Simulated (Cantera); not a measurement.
SiCl₄ + NO + N₂O (silicon oxide and oxynitride deposition)

Charge: 1 mol SiCl₄, 0.17 mol NO, 3.2 mol N₂O.

These are equilibrium values from Cantera (NASA tables, ideal gas, pure condensed phases), not measurements of a reactor. Candidate condensed phases: Si, SiO₂, Si₂N₂O, Si₃N₄; 23 gas species. The tables' values for SiCl₃ are old estimates. The tables hold silica as quartz up to 1696 K and as liquid above; real silica turns to tridymite and cristobalite and melts near 1996 K. Rates play no part.

Stable condensed phases:

```
T in K \ P in Pa
              5     17     59    210    710   2400   8400  29000 100000
   2123       A      A      B      B      B      B      B      B      B
   2073       A      A      B      B      B      B      B      B      B
   2023       A      B      B      B      B      B      B      B      B
   1973       B      B      B      B      B      B      B      B      B
   1923       B      B      B      B      B      B      B      B      B
   1873       B      B      B      B      B      B      B      B      B
   1823       B      B      B      B      B      B      B      B      B
   1773       B      B      B      B      B      B      B      B      B
   1723       B      B      B      B      B      B      B      B      B
   1673       B      B      B      B      B      B      B      B      B
   1623       B      B      B      B      B      B      B      B      B
   1573       B      B      B      B      B      B      B      B      B
```

A: gas only; B: SiO₂.
